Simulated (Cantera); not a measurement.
Cantera run:

```python
import numpy as np
import cantera as ct

gas_names = """
    Br Br2 H HBr H2 Si SiBr SiBr2 SiBr3 SiBr4 SiH SiHBr3 SiH2 SiH2Br2 SiH3 SiH3Br SiH4 Si2 Si3
""".split()
cond_names = """
    Br2(cr) Br2(L) Si(cr) Si(L)
""".split()


def load(file, names, dense=False):
    # The tables refer to 1 bar. Condensed volumes are neglected.
    table = {s.name: s for s in ct.Species.list_from_file(file)}
    out = []
    for n in names:
        d = dict(table[n].input_data)
        d["thermo"] = dict(d["thermo"], **{"reference-pressure": 1e5})
        if dense:
            d["equation-of-state"] = {"model": "constant-volume", "density": "1e6 g/cm^3"}
        out.append(ct.Species.from_dict(d))
    return out


gas = ct.Solution(thermo="ideal-gas", species=load("nasa_gas.yaml", gas_names))
cond = {s.name: ct.Solution(thermo="fixed-stoichiometry", species=[s], name=s.name)
        for s in load("nasa_condensed.yaml", cond_names, dense=True)}
atoms = {
    'Si': {'Si': 1},
    'Br2': {'Br': 2},
    'H2': {'H': 2},
}
top_T = {}  # K; cautious upper limits of use, not melting points


def equilibrate(T, P, feed):
    n = {}
    for name, mol in feed.items():
        for a, k in atoms[name].items():
            n[a] = n.get(a, 0.0) + k * mol
    gas.TPX = T, P, n
    mass = sum(n.values()) * gas.mean_molecular_weight
    gas.equilibrate("TP")
    valid = [c for c in cond.values() if c.min_temp <= T <= top_T.get(c.name, c.max_temp)]
    mix = ct.Mixture([(gas, mass / gas.mean_molecular_weight)] + [(c, 0.0) for c in valid])
    mix.T, mix.P = T, P
    mix.equilibrate("TP", solver="vcs", rtol=1e-11, max_steps=5000)
    return mix


results = []
feed = {'Si': 1, 'Br2': 1.8, 'H2': 2.4}  # mol
P = 1333.22  # Pa
for T in [1073, 1098, 1123, 1148, 1173, 1198, 1223, 1248, 1273, 1298, 1323, 1348]:
    mix = equilibrate(T, P, feed)
    results.append((T, P, feed, dict(zip(mix.species_names, mix.species_moles))))

top = {s: max(r[3][s] / sum(r[3][g] for g in gas_names) for r in results) for s in gas_names}
cols = sorted((s for s in top if top[s] > 1e-06), key=lambda s: -top[s])[:7]
seen = [c for c in cond_names if any(r[3].get(c, 0) > 1e-12 for r in results)]
print("log10 of partial pressures in bar; condensed amounts in mol")
print(f"{'T/K':>10s}" + "".join(f"{s[:9]:>10s}" for s in cols + seen))
for T, P, feed, n in results:
    ng = sum(n[g] for g in gas_names)
    print(f"{T:10.4g}" + "".join(f"{np.log10(max(n[s] / ng * P / 1e5, 1e-99)):10.3f}" for s in cols)
          + "".join(f"{n.get(c, 0):10.4g}" for c in seen))
```

Result:

```
log10 of partial pressures in bar; condensed amounts in mol
       T/K        H2       HBr     SiBr4     SiBr2     SiBr3    SiHBr3        Br    Si(cr)
      1073    -2.069    -2.837    -2.549    -3.497    -4.105    -3.923    -6.677    0.1396
      1098    -2.079    -2.778    -2.576    -3.344    -4.006    -3.942    -6.443    0.1355
      1123    -2.090    -2.724    -2.609    -3.203    -3.918    -3.967    -6.222    0.1265
      1148    -2.103    -2.676    -2.650    -3.073    -3.841    -4.000    -6.013    0.1114
      1173    -2.117    -2.633    -2.701    -2.954    -3.777    -4.040    -5.816   0.08945
      1198    -2.131    -2.597    -2.765    -2.848    -3.726    -4.090    -5.630   0.06016
      1223    -2.146    -2.567    -2.842    -2.755    -3.689    -4.151    -5.457   0.02412
      1248    -2.162    -2.531    -2.926    -2.691    -3.672    -4.228    -5.282         0
      1273    -2.180    -2.485    -3.008    -2.658    -3.670    -4.318    -5.100         0
      1298    -2.198    -2.446    -3.100    -2.629    -3.676    -4.413    -4.931         0
      1323    -2.215    -2.413    -3.203    -2.604    -3.690    -4.512    -4.774         0
      1348    -2.229    -2.388    -3.316    -2.583    -3.713    -4.615    -4.629         0
```

Equilibrium computed with Cantera from the NASA thermochemical tables; the gas is ideal and each condensed phase is pure. The tables' values for SiBr3 are old estimates; treat these amounts as uncertain.
